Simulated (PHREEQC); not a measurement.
## Brine: an equilibrium model

Consider water at 25 °C with 1.7 mol/kgw MgSO4. Closed to the air; pH follows from the charge balance.

Model: Pitzer model, pitzer.dat, run in PHREEQC.

### Question
Give the saturation index SI = log(IAP/K) of Epsomite (MgSO4:7H2O), Kieserite (MgSO4:H2O), Brucite (Mg(OH)2), Hexahydrite (MgSO4:6H2O), before anything precipitates. Which could form?

### Answer
Epsomite -0.45; Kieserite -1.94; Brucite -5.13; Hexahydrite -0.72. All of them are undersaturated.
